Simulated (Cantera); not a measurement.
An adiabatic, constant-volume homogeneous reactor starts with 7.13 % C₂H₄, 19.5 % O₂, 73.4 % N₂, equivalence ratio 1.1, at 1800 K and 530000 Pa.

Computed with Cantera and GRI-Mech 3.0 (53 species, 325 reactions). GRI-Mech 3.0 was tuned for natural gas; its chemistry of ethylene as a main component is partial and can be far from experiment. Above 3000 K some thermodynamic fits are extrapolated.

### Question
Predict: time of steepest temperature rise; temperature at 0.100 s; equilibrium temperature; x(O₂) at 0.100 s; x(H₂O) at 0.100 s.

### Answer
```json
{
  "time_of_steepest_temperature_rise": "2.47 µs",
  "temperature at 0.100 s": "3272 K",
  "equilibrium_temperature": "3272 K",
  "x(O₂) at 0.100 s": "0.0186 (gas-phase equilibrium 0.0186)",
  "x(H₂O) at 0.100 s": "0.0895 (gas-phase equilibrium 0.0895)"
}
```
